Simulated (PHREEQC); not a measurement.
3 mol of Quartz (SiO2) reacts with 1 kg of water at 25 °C by the database's rate law, with 0.49 m² per mol, salt factor 1. Oxygen is held at 0.21 atm. The system is closed to CO2. Precipitation was switched off in this run.

Model: ion-association model, phreeqc.dat, run in PHREEQC.

Predict SI of Quartz at time (s) = 1260000, 1.26e7.


```json
[
 {"time (s)": "1260000", "SI of Quartz": "-3.44"},
 {"time (s)": "1.26e7", "SI of Quartz": "-2.45"}
]
```

Complexes and solids missing from the database can't appear.
